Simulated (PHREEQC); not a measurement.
PHREEQC input (ion-association model, wateq4f.dat):

```
SOLUTION 1
  temp 85
  units mol/kgw
  pH 7 charge
  S(6) 0.096
  Ni 0.096
END
```

Output (species under 1e-08 mol/kgw left out):

```
Initial solution 1.

-----------------------------Solution composition------------------------------

	Elements           Molality       Moles

	Ni                9.600e-02   9.600e-02
	S(6)              9.600e-02   9.600e-02

----------------------------Description of solution----------------------------

                                       pH  =   5.525      Charge balance
                                       pe  =   4.000
                        Activity of water  =   0.998
                 Ionic strength (mol/kgw)  =   1.961e-01
                       Mass of water (kg)  =   1.000e+00
                 Total alkalinity (eq/kg)  =   2.692e-13
                       Temperature (°C)  =  85.00
                  Electrical balance (eq)  =  -6.340e-10
 Percent error, 100*(Cat-|An|)/(Cat+|An|)  =  -0.00
                               Iterations  =   8
                                  Total H  = 1.110125e+02
                                  Total O  = 5.589024e+01

----------------------------Distribution of species----------------------------

                                               Log       Log       Log    mole V
   Species          Molality    Activity  Molality  Activity     Gamma  cm³/mol

   H+              3.837e-06   2.987e-06    -5.416    -5.525    -0.109      0.00
   OH-             1.488e-07   1.011e-07    -6.828    -6.995    -0.168     (0)
   H2O             5.551e+01   9.975e-01     1.744    -0.001     0.000     18.60
Ni            9.600e-02
   Ni+2            4.902e-02   1.308e-02    -1.310    -1.883    -0.574     (0)
   NiSO4           4.687e-02   4.903e-02    -1.329    -1.309     0.020     (0)
   Ni(SO4)2-2      8.028e-05   2.143e-05    -4.095    -4.669    -0.574     (0)
   NiOH+           2.812e-05   2.021e-05    -4.551    -4.694    -0.143     (0)
S(6)          9.600e-02
   SO4-2           4.895e-02   1.251e-02    -1.310    -1.903    -0.593     (0)
   NiSO4           4.687e-02   4.903e-02    -1.329    -1.309     0.020     (0)
   Ni(SO4)2-2      8.028e-05   2.143e-05    -4.095    -4.669    -0.574     (0)
   HSO4-           2.443e-05   1.719e-05    -4.612    -4.765    -0.153     (0)

------------------------------Saturation indices-------------------------------

  Phase               SI** log IAP   log K(358 K,   1 atm)

  Bunsenite        -0.35      9.17    9.51  NiO
  H2(g)           -19.05    -22.42   -3.37  H2
  H2O(g)           -0.22     -0.00    0.22  H2O
  Morenosite       -1.79     -3.79   -2.00  NiSO4:7H2O
  Ni(OH)2          -5.37      9.16   14.54  Ni(OH)2
  Ni4(OH)6SO4      -8.29     23.71   32.00  Ni4(OH)6SO4
  O2(g)           -28.32    -31.43   -3.11  O2
  Retgersite       -1.89     -3.79   -1.90  NiSO4:6H2O

**For a gas, SI = log10(fugacity). Fugacity = pressure * phi / 1 atm.
  For ideal gases, phi = 1.
```

No solid was allowed to form. Complexes and solids missing from the database can't appear. Away from 25 °C the constants follow the database's enthalpies or fits; those with neither stay at their 25 °C values. Rows of some solids may be left out of the saturation table. The pe isn't typed and stays at its default of 4, so the indices of metals, sulfur and redox gases mean little. Solids whose constants lack an enthalpy keep their 25 °C log K in the table.
